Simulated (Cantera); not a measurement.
Input (Python, Cantera) and output of one run.

```python
import numpy as np
import cantera as ct

gas_names = """
    O2 SO2
""".split()
cond_names = """
    Fe(c) FeO(s) FeS(c) Fe2O3(s) Fe3O4(s)
""".split()


def load(file, names, dense=False):
    # The tables refer to 1 bar. Condensed volumes are neglected.
    table = {s.name: s for s in ct.Species.list_from_file(file)}
    out = []
    for n in names:
        d = dict(table[n].input_data)
        d["thermo"] = dict(d["thermo"], **{"reference-pressure": 1e5})
        if dense:
            d["equation-of-state"] = {"model": "constant-volume", "density": "1e6 g/cm^3"}
        out.append(ct.Species.from_dict(d))
    return out


species = {s.name: s for s in load("nasa_gas.yaml", gas_names) + load("nasa_condensed.yaml", cond_names)}
T = 1425
g = {n: (s.thermo.h(T) - T * s.thermo.s(T)) / (ct.gas_constant * T * np.log(10)) for n, s in species.items()}
valid = cond_names  # the entries whose range holds T


def stable(la, lb):
    # potentials (over RT ln 10) of the two non-metals from log10 p(O2) and log10 p(SO2) in bar
    mu = {}
    mu["O"] = (g["O2"] + la) / 2
    mu["S"] = (g["SO2"] + lb - 2 * mu["O"]) / 1
    cost = {}
    for n in valid:
        c = species[n].composition
        cost[n] = (g[n] - sum(c.get(e, 0) * m for e, m in mu.items())) / c["Fe"]
    return min(cost, key=cost.get)


results = []
for lb in [1, -0.1, -1.2, -2.2, -3.3, -4.4, -5.5, -6.5, -7.6, -8.7, -9.8, -10.8, -11.9, -13]:
    row = [stable(la, lb) for la in [-8, -7.6, -7.2, -6.8, -6.4, -6, -5.7, -5.3, -4.9, -4.5, -4.1, -3.7, -3.3, -2.9, -2.5, -2.1, -1.7, -1.3, -1, -0.6, -0.2, 0.2, 0.6, 1]]
    results.append(row)
    print(f"{lb:6.1f}  " + " ".join(f"{valid.index(n):x}" for n in row))
print("key: " + ", ".join(f"{i:x} {n}" for i, n in enumerate(valid)))
```

Output:

```
   1.0  4 4 4 4 4 4 4 4 4 4 4 4 4 3 3 3 3 3 3 3 3 3 3 3
  -0.1  4 4 4 4 4 4 4 4 4 4 4 4 4 3 3 3 3 3 3 3 3 3 3 3
  -1.2  4 4 4 4 4 4 4 4 4 4 4 4 4 3 3 3 3 3 3 3 3 3 3 3
  -2.2  4 4 4 4 4 4 4 4 4 4 4 4 4 3 3 3 3 3 3 3 3 3 3 3
  -3.3  4 4 4 4 4 4 4 4 4 4 4 4 4 3 3 3 3 3 3 3 3 3 3 3
  -4.4  4 4 4 4 4 4 4 4 4 4 4 4 4 3 3 3 3 3 3 3 3 3 3 3
  -5.5  4 4 4 4 4 4 4 4 4 4 4 4 4 3 3 3 3 3 3 3 3 3 3 3
  -6.5  4 4 4 4 4 4 4 4 4 4 4 4 4 3 3 3 3 3 3 3 3 3 3 3
  -7.6  4 4 4 4 4 4 4 4 4 4 4 4 4 3 3 3 3 3 3 3 3 3 3 3
  -8.7  4 4 4 4 4 4 4 4 4 4 4 4 4 3 3 3 3 3 3 3 3 3 3 3
  -9.8  4 4 4 4 4 4 4 4 4 4 4 4 4 3 3 3 3 3 3 3 3 3 3 3
 -10.8  4 4 4 4 4 4 4 4 4 4 4 4 4 3 3 3 3 3 3 3 3 3 3 3
 -11.9  4 4 4 4 4 4 4 4 4 4 4 4 4 3 3 3 3 3 3 3 3 3 3 3
 -13.0  4 4 4 4 4 4 4 4 4 4 4 4 4 3 3 3 3 3 3 3 3 3 3 3
key: 0 Fe(c), 1 FeO(s), 2 FeS(c), 3 Fe2O3(s), 4 Fe3O4(s)
```

Standard-state values (1 bar) from the NASA 1993 polynomials, evaluated with Cantera. FeO, FeS: taken at fixed stoichiometry.
